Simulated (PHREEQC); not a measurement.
Synthetic water in mg/kgw, 20 °C, pH 7.01:

| constituent | mg/kgw |
|---|---|
| Na | 2440 |
| K | 595 |
| Ca | 169 |
| Mg | 108 |
| Cl | 2710 |
| S(6) as SO4 | 2410 |
| Alkalinity as HCO3 | 441 |
| Mn(2) | 43.3 |
| Fe(2) | 1.59 |
| Ba | 2.75 |
| Sr | 74.5 |

Valence states are taken as typed.

Equilibrium calculation in PHREEQC: ion-association model, phreeqc.dat.

No solid was allowed to form.

Question: Order these Mg species by the share of Mg that they hold, largest first: Mg+2, MgSO4, MgHCO3+.

Answer: Mg+2 (68 %), MgSO4 (30 %), MgHCO3+ (2.0 %)

The pH is 7.01 and the ionic strength 0.154 mol/kgw. Saturation is exceeded, for instance for Barite, Rhodochrosite; the values hold only as long as no solid forms. Species that the database lacks are ignored.
